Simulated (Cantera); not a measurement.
Adiabatic ignition

An adiabatic, constant-pressure homogeneous reactor starts with C2H4 : O2 : N2 = 1 : 3.61 : 13.6 (molar parts), at 1748 K and 4.93 atm.

Model: GRI-Mech 3.0 (53 species, 325 reactions), integrated in Cantera. GRI-Mech 3.0 was tuned for natural gas; its chemistry of ethylene as a main component is partial and can be far from experiment.

```csv
t (s),T (K),x C2H4,x O2,x NO,x HCO,x C2H,x H,x C2H2
1.00e-6,1748,0.0548,0.198,<1e-12,4.19e-7,8.73e-11,3.29e-6,4.52e-5
3.16e-6,2059,0.0145,0.145,4.53e-7,0.000286,2.72e-5,0.00320,0.00477
1.00e-5,2769,<1e-12,0.0510,0.000409,1.90e-7,<1e-12,0.0121,<1e-12
3.16e-5,2964,<1e-12,0.0467,0.00246,9.72e-8,<1e-12,0.00611,<1e-12
0.000100,2972,<1e-12,0.0439,0.00821,9.19e-8,<1e-12,0.00565,<1e-12
0.000316,2962,<1e-12,0.0404,0.0163,9.06e-8,<1e-12,0.00550,<1e-12
0.00100,2959,<1e-12,0.0394,0.0187,9.02e-8,<1e-12,0.00545,<1e-12
0.00316,2959,<1e-12,0.0394,0.0187,9.02e-8,<1e-12,0.00545,<1e-12
0.0100,2959,<1e-12,0.0394,0.0187,9.02e-8,<1e-12,0.00545,<1e-12
0.0316,2959,<1e-12,0.0394,0.0187,9.02e-8,<1e-12,0.00545,<1e-12
0.100,2959,<1e-12,0.0394,0.0187,9.02e-8,<1e-12,0.00545,<1e-12
```
x: mole fraction; the columns are a selection and need not sum to one.

- time of steepest temperature rise: 3.51 µs
- temperature at 0.100 s: 2959 K
- equilibrium temperature: 2959 K
- x(C2H4) at 0.100 s: <1e-12 (gas-phase equilibrium <1e-12)
- x(O2) at 0.100 s: 0.0394 (gas-phase equilibrium 0.0394)
- x(NO) at 0.100 s: 0.0187 (gas-phase equilibrium 0.0187)
